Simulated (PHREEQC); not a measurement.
PHREEQC input (ion-association model, wateq4f.dat):

```
SOLUTION 1
  temp 25
  units mg/kgw
  pH 3.1
  pe 10.6
  Na 193
  K 300
  Ca 81.7
  Mg 4.81
  Cl 29.7
  S(6) 1260 as SO4
  Al 97.4
  N(5) 31.2 as NO3
END
```

Output (species under 1e-08 mol/kgw left out):

```
Initial solution 1.

-----------------------------Solution composition------------------------------

	Elements           Molality       Moles

	Al                3.610e-03   3.610e-03
	Ca                2.038e-03   2.038e-03
	Cl                8.377e-04   8.377e-04
	K                 7.672e-03   7.672e-03
	Mg                1.978e-04   1.978e-04
	N(5)              5.032e-04   5.032e-04
	Na                8.395e-03   8.395e-03
	S(6)              1.312e-02   1.312e-02

----------------------------Description of solution----------------------------

                                       pH  =   3.100
                                       pe  =  10.600
                        Activity of water  =   0.999
                 Ionic strength (mol/kgw)  =   3.309e-02
                       Mass of water (kg)  =   1.000e+00
                 Total alkalinity (eq/kg)  =  -1.302e-03
                       Temperature (°C)  =  25.00
                  Electrical balance (eq)  =   5.098e-03
 Percent error, 100*(Cat-|An|)/(Cat+|An|)  =  11.83
                               Iterations  =  12
                                  Total H  = 1.110137e+02
                                  Total O  = 5.556020e+01

----------------------------Distribution of species----------------------------

                                               Log       Log       Log    mole V
   Species          Molality    Activity  Molality  Activity     Gamma  cm³/mol

   H+              9.127e-04   7.943e-04    -3.040    -3.100    -0.060      0.00
   H2O             5.551e+01   9.994e-01     1.744    -0.000     0.000     18.07
Al            3.610e-03
   AlSO4+          2.664e-03   2.251e-03    -2.575    -2.648    -0.073     (0)
   Al+3            5.831e-04   1.670e-04    -3.234    -3.777    -0.543     (0)
   Al(SO4)2-       3.590e-04   3.034e-04    -3.445    -3.518    -0.073     (0)
   AlOH+2          3.982e-06   2.087e-06    -5.400    -5.680    -0.281     (0)
   AlHSO4+2        3.118e-07   1.585e-07    -6.506    -6.800    -0.294     (0)
   Al(OH)2+        2.419e-08   2.058e-08    -7.616    -7.686    -0.070     (0)
Ca            2.038e-03
   Ca+2            1.411e-03   7.398e-04    -2.851    -3.131    -0.280     (0)
   CaSO4           6.244e-04   6.291e-04    -3.205    -3.201     0.003     (0)
   CaHSO4+         3.467e-06   2.928e-06    -5.460    -5.533    -0.073     (0)
Cl            8.377e-04
   Cl-             8.377e-04   7.029e-04    -3.077    -3.153    -0.076     (0)
K             7.672e-03
   K+              7.452e-03   6.252e-03    -2.128    -2.204    -0.076     (0)
   KSO4-           2.201e-04   1.872e-04    -3.657    -3.728    -0.070     (0)
Mg            1.978e-04
   Mg+2            1.294e-04   6.905e-05    -3.888    -4.161    -0.273     (0)
   MgSO4           6.847e-05   6.899e-05    -4.165    -4.161     0.003     (0)
N(5)          5.032e-04
   NO3-            5.032e-04   4.198e-04    -3.298    -3.377    -0.079     (0)
Na            8.395e-03
   Na+             8.220e-03   6.958e-03    -2.085    -2.158    -0.072     (0)
   NaSO4-          1.747e-04   1.486e-04    -3.758    -3.828    -0.070     (0)
S(6)          1.312e-02
   SO4-2           8.254e-03   4.262e-03    -2.083    -2.370    -0.287     (0)
   AlSO4+          2.664e-03   2.251e-03    -2.575    -2.648    -0.073     (0)
   CaSO4           6.244e-04   6.291e-04    -3.205    -3.201     0.003     (0)
   HSO4-           3.895e-04   3.291e-04    -3.410    -3.483    -0.073     (0)
   Al(SO4)2-       3.590e-04   3.034e-04    -3.445    -3.518    -0.073     (0)
   KSO4-           2.201e-04   1.872e-04    -3.657    -3.728    -0.070     (0)
   NaSO4-          1.747e-04   1.486e-04    -3.758    -3.828    -0.070     (0)
   MgSO4           6.847e-05   6.899e-05    -4.165    -4.161     0.003     (0)
   CaHSO4+         3.467e-06   2.928e-06    -5.460    -5.533    -0.073     (0)
   AlHSO4+2        3.118e-07   1.585e-07    -6.506    -6.800    -0.294     (0)

------------------------------Saturation indices-------------------------------

  Phase               SI** log IAP   log K(298 K,   1 atm)

  Al(OH)3(a)       -5.28      5.52   10.80  Al(OH)3
  AlumK            -5.55    -10.72   -5.17  KAl(SO4)2:12H2O
  Alunite           1.72      0.32   -1.40  KAl3(SO4)2(OH)6
  Basaluminite     -9.18     13.52   22.70  Al4(OH)10SO4
  Boehmite         -3.06      5.52    8.58  AlOOH
  Brucite         -14.80      2.04   16.84  Mg(OH)2
  Diaspore         -1.36      5.52    6.88  AlOOH
  Epsomite         -4.39     -6.53   -2.14  MgSO4:7H2O
  Gibbsite         -2.59      5.52    8.11  Al(OH)3
  Gypsum           -0.92     -5.50   -4.58  CaSO4:2H2O
  H2(g)           -27.40    -30.55   -3.15  H2
  H2O(g)           -1.51     -0.00    1.51  H2O
  Halite           -6.89     -5.31    1.58  NaCl
  Jurbanite         0.18     -3.05   -3.23  AlOHSO4
  Mirabilite       -5.57     -6.69   -1.11  Na2SO4:10H2O
  O2(g)           -28.39    -31.28   -2.89  O2
  Portlandite     -19.73      3.07   22.80  Ca(OH)2
  Thenardite       -6.51     -6.69   -0.18  Na2SO4

**For a gas, SI = log10(fugacity). Fugacity = pressure * phi / 1 atm.
  For ideal gases, phi = 1.
```

This is a speciation only: nothing precipitates in the calculation. Rows of some solids may be left out of the saturation table.
